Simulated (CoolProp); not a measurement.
A single-stage vapour-compression cycle with the fluid: evaporating at 227.15 K (dew point), condensing at 267.15 K (bubble point), superheat 0 K, subcooling 0 K, compressor efficiency 0.6, no pressure losses. The same conditions are run with several fluids, on thermodynamics alone (safety and materials aside).

Model: reference Helmholtz-energy equation of state of each fluid (dimethyl ether: Wu 2011; R227EA: Lemmon 2016; R22: Kamei 1995; R410A: Lemmon 2003; hydrogen chloride: Thol 2018; R1123: Akasaka 2020), in CoolProp. Blends and air are pseudo-pure fits.

| fluid | cooling COP | pressure ratio | discharge temperature (K) | refrigerating effect (kJ/kg) | volumetric capacity (kJ/m³) |
|---|---|---|---|---|---|
| dimethyl ether | 2.97 | 5.91 | 326.9 | 399 | (withheld) |
| R227EA | 2.77 | 6.77 | 280.5 | 101 | 213 |
| R22 | 2.92 | 5.16 | (withheld) | 192 | (withheld) |
| R410A | (withheld) | 4.98 | 326.1 | (withheld) | 1130 |
| hydrogen chloride | 2.71 | (withheld) | 375.9 | (withheld) | 4240 |
| R1123 | (withheld) | 4.33 | 306.9 | 159 | 1540 |

**Question.** What belongs in the gaps?

**Answer.** 
- dimethyl ether, volumetric capacity (kJ/m³): 361
- R22, discharge temperature (K): 335.1
- R22, volumetric capacity (kJ/m³): 717
- R410A, cooling COP: 2.86
- R410A, refrigerating effect (kJ/kg): 211
- hydrogen chloride, pressure ratio: 3.59
- hydrogen chloride, refrigerating effect (kJ/kg): 323
- R1123, cooling COP: 2.79
